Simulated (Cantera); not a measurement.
Hydrogen reduction and annealing atmospheres: NiS + H2 + N2

Charge: 1 mol NiS, a varied amount of H2, 93 mol N2, at 0.00133 bar.

These are equilibrium values from Cantera (NASA tables, ideal gas, pure condensed phases), not measurements of a reactor. Candidate condensed phases: Ni, NiS, NiS2, Ni3S2, Ni3S4, S; 17 gas species. Metal and sulfide melt together well below either melting point, which pure phases cannot show. Mutual solubility and eutectic melting of coexisting phases are not modelled. Kinetics and transport are ignored.

Task: Map the stable condensed phases over T = 527, 627, 727, 827, 927, 1027, 1127, 1227, 1327, 1427, 1527 °C and n(H2) in mol = 170, 200, 240, 290, 340, 400, 480, 570, 680.

Result: 
```
T in °C \ n(H2) in mol
         170 200 240 290 340 400 480 570 680
   1527    A   A   A   A   A   A   A   A   A
   1427    B   B   B   B   B   A   A   A   A
   1327    B   B   B   B   B   B   B   B   B
   1227    B   B   B   B   B   B   B   B   B
   1127    B   B   B   B   B   B   B   B   B
   1027    B   B   B   B   B   B   B   B   B
    927    B   B   B   B   B   B   B   B   B
    827    C   B   B   B   B   B   B   B   B
    727    C   C   C   C   B   B   B   B   B
    627    D   C   C   C   C   C   C   C   B
    527    D   D   D   D   D   D   D   C   C
```
A: gas only; B: Ni; C: Ni + Ni3S2; D: Ni3S2.
